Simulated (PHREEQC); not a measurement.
Part of a PHREEQC output (ion-association model, wateq4f.dat) (species under 1e-09 mol/kgw left out):

```
Initial solution 1.

-----------------------------Solution composition------------------------------

	Elements           Molality       Moles

	F                 1.090e-01   1.090e-01
	N(-3)             4.200e-02   4.200e-02

----------------------------Description of solution----------------------------

                                       pH  =   2.953      Charge balance
                                       pe  =   4.000
                        Activity of water  =   0.998
                 Ionic strength (mol/kgw)  =   4.330e-02
                       Mass of water (kg)  =   1.000e+00
                 Total alkalinity (eq/kg)  =  -6.700e-02
                       Temperature (°C)  =  20.00
                  Electrical balance (eq)  =  -1.279e-15
 Percent error, 100*(Cat-|An|)/(Cat+|An|)  =  -0.00
                               Iterations  =   8
                                  Total H  = 1.112474e+02
                                  Total O  = 5.550622e+01

----------------------------Distribution of species----------------------------

                                               Log       Log       Log    mole V
   Species          Molality    Activity  Molality  Activity     Gamma  cm³/mol

   H+              1.296e-03   1.115e-03    -2.888    -2.953    -0.065      0.00
   H2O             5.551e+01   9.976e-01     1.744    -0.001     0.000     18.05
F             1.090e-01
   HF              4.604e-02   4.650e-02    -1.337    -1.333     0.004     (0)
   F-              3.697e-02   3.040e-02    -1.432    -1.517    -0.085     (0)
   H2F2            6.668e-03   6.735e-03    -2.176    -2.172     0.004     (0)
   HF2-            6.326e-03   5.202e-03    -2.199    -2.284    -0.085     (0)
N(-3)         4.200e-02
   NH4+            4.200e-02   3.489e-02    -1.377    -1.457    -0.081     (0)
   NH3             1.245e-08   1.245e-08    -7.905    -7.905     0.000     (0)

------------------------------Saturation indices-------------------------------

  Phase               SI** log IAP   log K(293 K,   1 atm)

  H2(g)           -13.91    -17.03   -3.13  H2
  H2O(g)           -1.64     -0.00    1.64  H2O
  NH3(g)           -9.78     -7.90    1.87  NH3
  O2(g)           -57.10    -59.96   -2.85  O2

**For a gas, SI = log10(fugacity). Fugacity = pressure * phi / 1 atm.
  For ideal gases, phi = 1.
```

### Question
What share of the F does its main species hold, and what mean charge does dissolved F carry?

### Answer
HF holds 42 % of the F; over all its species the charge per F is -0.40.

No solid was allowed to form. wateq4f.dat counts part of the HF as a dimer, H2F2, which phreeqc.dat doesn't know; its constant is uncertain. Rows of some solids may be left out of the saturation table. The pe isn't typed and stays at its default of 4, so the indices of metals, sulfur and redox gases mean little.
